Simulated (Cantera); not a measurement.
# Reactions in the system H-Li-O

Cantera with NASA thermochemical tables; ideal gases at 1 bar, condensed phases pure. Values are per mole of reaction as written; species without (g) are pure solids or liquids, kept so even where they would boil at 1 bar.

2 H2O(g) + 2 Li(g) → 2 LiOH + H2(g)

```tsv
T (K)	ΔH° (kJ)	ΔS° (J/K)	ΔG° (kJ)	log10 K	condensed phases
350	-803.6	-434.8	-651.4	97.21	LiOH(s)
550	-795.6	-417.2	-566.2	53.77	LiOH(s)
750	-742.9	-344.1	-484.8	33.76	LiOH(l)
950	-726.1	-324.3	-418.0	22.98	LiOH(l)
1150	-710.3	-309.2	-354.7	16.11	LiOH(l)
1350	-695.3	-297.2	-294.1	11.38	LiOH(l)
1550	-681.1	-287.4	-235.7	7.94	LiOH(l)
1750	-667.5	-279.1	-179.1	5.34	LiOH(l)
1950	-654.4	-272.0	-124.0	3.32	LiOH(l)
2150	-641.9	-265.9	-70.2	1.71	LiOH(l)
2350	-629.8	-260.5	-17.6	0.39	LiOH(l)
```
